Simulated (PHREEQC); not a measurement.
Consider water at 14 °C with 3.8 mol/kgw KCl and 0.13 mol/kgw NaHCO3. Closed to the air; pH follows from the charge balance.

All values are PHREEQC results (Pitzer model, pitzer.dat), not measurements.

### Question
Give the saturation index SI = log(IAP/K) of Sylvite (KCl), Halite (NaCl), before anything precipitates. Which could form?

### Answer
Sylvite -0.11; Halite -2.29. All of them are undersaturated. (pH 7.78.)

In brines, pH and single-ion activities rest on the MacInnes convention. At this temperature some constants are extrapolated from 25 °C, and those without enthalpy data are left unchanged.

A positive SI says that a solid can form, not how fast.
